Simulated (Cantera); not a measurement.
A freely propagating, adiabatic, planar premixed flame of 7.75 % C₂H₄, 19.4 % O₂, 72.9 % N₂, unburnt at 300 K and 2.70 bar; mixture-averaged transport, grid criteria slope 0.08 and curve 0.16, no radiation.

Computed with Cantera and GRI-Mech 3.0 (53 species, 325 reactions). GRI-Mech 3.0 was tuned for natural gas; its chemistry of ethylene as a main component is partial and can be far from experiment. Burning velocities carry a grid error of a few per cent, more on coarse grids.

Task: Predict: laminar burning velocity; thermal thickness; peak x(H₂); peak x(HO₂); peak x(C₂H₆); peak x(CH₂O).

Result: 
```
Property                      Value
------------------------  ---------
laminar burning velocity  79.1 cm/s
thermal thickness         0.0949 mm
peak x(H₂)                   0.0254
peak x(HO₂)                0.000986
peak x(C₂H₆)               0.000393
peak x(CH₂O)                0.00212
```
